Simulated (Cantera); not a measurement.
Standard-state values (1 bar) from the NASA 1993 polynomials, evaluated with Cantera. Values are per mole of reaction as written; species without (g) are pure solids or liquids, kept so even where they would boil at 1 bar. VN, VO: taken at fixed stoichiometry.

5 V2O3 + 3 H2O(g) + 2 NO(g) = 5 V2O4 + 2 NH3(g), with ΔH° = -591.0 kJ and ΔS° = -575.9 J/K at 300 K.

Problem. How far is the shortcut ΔG° ≈ ΔH°(300 K) − T·ΔS°(300 K) from the full temperature-dependent value at 1523, 1623, 1723, 1823, 1923, 2023, 2123, 2223 K?

Solution. 
```tsv
T (K)	shortcut (kJ)	full (kJ)	difference (kJ)	difference in log10 K	condensed phases
1523	286.1	113.6	172.5	-5.91	V2O3(s), V2O4(s)
1623	343.7	155.2	188.5	-6.07	V2O3(s), V2O4(s)
1723	401.3	196.7	204.6	-6.20	V2O3(s), V2O4(s)
1823	458.9	236.4	222.5	-6.38	V2O3(s), V2O4(l)
1923	516.5	246.6	269.8	-7.33	V2O3(s), V2O4(l)
2023	574.1	256.1	318.0	-8.21	V2O3(s), V2O4(l)
2123	631.6	264.9	366.7	-9.02	V2O3(s), V2O4(l)
2223	689.2	273.2	416.0	-9.78	V2O3(s), V2O4(l)
```
The shortcut ignores heat capacities and the phase changes listed.
